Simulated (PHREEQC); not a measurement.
PHREEQC input (ion-association model, phreeqc.dat):

```
SOLUTION 1
  temp 25
  units mmol/kgw
  pH 7 charge
  B 1.6
  P 0.33
  K 0.66
  Cl 1.64
  Fe(2) 0.82
END
```

Output (species under 1e-08 mol/kgw left out):

```
Initial solution 1.

-----------------------------Solution composition------------------------------

	Elements           Molality       Moles

	B                 1.600e-03   1.600e-03
	Cl                1.640e-03   1.640e-03
	Fe(2)             8.200e-04   8.200e-04
	K                 6.600e-04   6.600e-04
	P                 3.300e-04   3.300e-04

----------------------------Description of solution----------------------------

                                       pH  =   7.608      Charge balance
                                       pe  =   4.000
    Specific Conductance (µS/cm,  25°C)  = 241
                        Density (g/cm³)  =   0.99722
                               Volume (L)  =   1.00305
                        Activity of water  =   1.000
                 Ionic strength (mol/kgw)  =   2.670e-03
                       Mass of water (kg)  =   1.000e+00
                 Total alkalinity (eq/kg)  =   3.300e-04
                       Temperature (°C)  =  25.00
                  Electrical balance (eq)  =   9.343e-13
 Percent error, 100*(Cat-|An|)/(Cat+|An|)  =   0.00
                               Iterations  =  10
                                  Total H  = 1.110176e+02
                                  Total O  = 5.551234e+01

----------------------------Distribution of species----------------------------

                                               Log       Log       Log    mole V
   Species          Molality    Activity  Molality  Activity     Gamma  cm³/mol

   OH-             4.349e-07   4.107e-07    -6.362    -6.387    -0.025     -4.09
   H+              2.598e-08   2.464e-08    -7.585    -7.608    -0.023      0.00
   H2O             5.551e+01   9.999e-01     1.744    -0.000     0.000     18.07
B             1.600e-03
   H3BO3           1.561e-03   1.562e-03    -2.806    -2.806     0.000     39.23
   H2BO3-          3.861e-05   3.648e-05    -4.413    -4.438    -0.025     (0)
Cl            1.640e-03
   Cl-             1.639e-03   1.548e-03    -2.785    -2.810    -0.025     18.09
   FeCl+           1.139e-06   1.076e-06    -5.943    -5.968    -0.025     (0)
Fe(2)         8.200e-04
   Fe+2            6.279e-04   5.037e-04    -3.202    -3.298    -0.096    -22.07
   FeHPO4          1.749e-04   1.750e-04    -3.757    -3.757     0.000     (0)
   FeH2PO4+        9.245e-06   8.745e-06    -5.034    -5.058    -0.024     (0)
   FeOH+           6.835e-06   6.463e-06    -5.165    -5.190    -0.024     (0)
   FeCl+           1.139e-06   1.076e-06    -5.943    -5.968    -0.025     (0)
K             6.600e-04
   K+              6.599e-04   6.232e-04    -3.181    -3.205    -0.025      9.03
   KHPO4-          1.121e-07   1.060e-07    -6.950    -6.975    -0.024     38.13
P             3.300e-04
   FeHPO4          1.749e-04   1.750e-04    -3.757    -3.757     0.000     (0)
   HPO4-2          1.091e-04   8.726e-05    -3.962    -4.059    -0.097      6.79
   H2PO4-          3.662e-05   3.464e-05    -4.436    -4.460    -0.024     33.23
   FeH2PO4+        9.245e-06   8.745e-06    -5.034    -5.058    -0.024     (0)
   KHPO4-          1.121e-07   1.060e-07    -6.950    -6.975    -0.024     38.13

------------------------------Saturation indices-------------------------------

  Phase               SI** log IAP   log K(298 K,   1 atm)

  H2(g)           -23.27    -26.37   -3.10  H2
  H2O(g)           -1.50     -0.00    1.50  H2O
  O2(g)           -36.75    -39.65   -2.89  O2
  Sylvite          -6.92     -6.02    0.90  KCl
  Vivianite         8.51    -27.49  -36.00  Fe3(PO4)2:8H2O

**For a gas, SI = log10(fugacity). Fugacity = pressure * phi / 1 atm.
  For ideal gases, phi = 1.
```

This is a speciation only: nothing precipitates in the calculation. The solution is supersaturated, for example in Vivianite, so a real one may precipitate; this is no full list. Species that the database lacks are ignored. Rows of some solids may be left out of the saturation table. The pe isn't typed and stays at its default of 4, so the indices of metals, sulfur and redox gases mean little.
